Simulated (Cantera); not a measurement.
A closed system holds: 1 mol C, 1.3 mol CO₂, 2.7 mol N₂, equilibrated at 40.0 mbar.

Method: chemical equilibrium by Gibbs-energy minimisation in Cantera with the NASA 1993 tables (ideal gas, pure condensed phases). Candidate condensed phases: C; 24 gas species. Kinetics and transport are ignored.

Question: At 725 °C, list the 3 most abundant gas species with their mole fractions, and the condensed phases.

Answer: N₂ 0.540, CO 0.400, CO₂ 0.0600. Condensed: gas only.
